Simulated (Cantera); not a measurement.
Input (Python, Cantera) and output of one run.

```python
import numpy as np
import cantera as ct

gas_names = [...]  # 139 gases of nasa_gas.yaml made of C, H, N, O, Ti
cond_names = """
    C(gr) C6H6(L) C7H8(L) C8H18(L),n-octa H2O(s) H2O(L) Ti(a) Ti(b) Ti(L) TiC(s) TiC(L) TiN(s) TiN(L)
    TiO(a) TiO(b) TiO(L) TiO2(ru) TiO2(L) Ti2O3(a) Ti2O3(b) Ti2O3(L) Ti3O5(a) Ti3O5(b) Ti3O5(L) Ti4O7(s)
    Ti4O7(L)
""".split()


# ... load() reads the species with a 1 bar reference pressure and builds the phases ...
atoms = {
    'TiO2': {'Ti': 1, 'O': 2},
    'CH4': {'C': 1, 'H': 4},
    'N2': {'N': 2},
}
top_T = {'C(gr)': 4500}  # K; cautious upper limits of use, not melting points


# ... equilibrate(T, P, feed) seeds the gas with the atoms and calls Mixture.equilibrate('TP', solver="vcs", rtol=1e-11, max_steps=5000) ...
results = []
feed = {'TiO2': 1, 'CH4': 0.51, 'N2': 5.5}  # mol
T = 2250  # K
P = 10000  # Pa
mix = equilibrate(T, P, feed)
results.append((T, P, feed, dict(zip(mix.species_names, mix.species_moles))))
print(gas.report(threshold=1e-05))
for i in range(1, mix.n_phases):
    print(f"{mix.phase(i).name:16s} {mix.phase_moles(i):12.5e} mol")
```

It prints:

```
       temperature   2250 K
          pressure   10000 Pa
           density   0.012907 kg/m^3
  mean mol. weight   24.145 kg/kmol
   phase of matter   gas

                          1 kg             1 kmol
                     ---------------   ---------------
          enthalpy        2.4178e+06         5.838e+07  J
   internal energy        1.6431e+06        3.9672e+07  J
           entropy             11266        2.7202e+05  J/K
    Gibbs function        -2.293e+07       -5.5366e+08  J
 heat capacity c_p              1495             36096  J/K
 heat capacity c_v            1150.6             27782  J/K

                      mass frac. Y      mole frac. X     chem. pot. / RT
                     ---------------   ---------------   ---------------
                CO          0.083787          0.072227            -38.95
               CO2        3.5973e-05        1.9737e-05           -66.525
                 H        0.00036671          0.008784           -12.066
                H2          0.011681            0.1399           -24.132
               H2O        0.00015531        0.00020816           -51.707
                N2            0.9034           0.77865           -29.897
               TiO        0.00051266        0.00019382           -41.009
              TiO2        3.4284e-05        1.0365e-05           -68.585
     [ +131 minor]        2.2354e-05        1.4099e-05

C(gr)             0.00000e+00 mol
Ti(L)             0.00000e+00 mol
TiC(s)            0.00000e+00 mol
TiN(s)            7.24297e-03 mol
TiO(L)            0.00000e+00 mol
TiO2(L)           0.00000e+00 mol
Ti2O3(L)          4.95627e-01 mol
Ti3O5(L)          0.00000e+00 mol
Ti4O7(L)          0.00000e+00 mol
```

Cantera equilibrium calculation (NASA polynomials, part measured and part estimated; ideal gas, pure solids and liquids). Mutual solubility and eutectic melting of coexisting phases are not modelled. TiN: taken at fixed stoichiometry.
